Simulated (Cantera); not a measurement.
Charge: 1 mol CH3OH, 0.12 mol NH3, at 2998.15 K and 13.3 mbar.

These are equilibrium values from Cantera (NASA tables, ideal gas, pure condensed phases), not measurements of a reactor. Kinetics and transport are ignored.

```json
[
 {"species": "H", "before": "0.584", "after": "0.582"},
 {"species": "CO", "before": "0.219", "after": "0.231"},
 {"species": "H2", "before": "0.184", "after": "0.183"},
 {"species": "N2", "before": "0.0131", "after": "0.00392"},
 {"species": "N", "before": "1.36e-5", "after": "7.46e-6"},
 {"species": "HCN", "before": "1.02e-5", "after": "7.13e-6"}
]
```
Gas species are given as mole fractions.

Question: Which change was made?
A) NH3 from 0.12 to 0.44 mol
B) NH3 from 0.12 to 0.034 mol
C) NH3 from 0.12 to 1.3 mol
D) pressure from 13.3 mbar to 1.70 mbar

Answer: B, NH3 from 0.12 to 0.034 mol
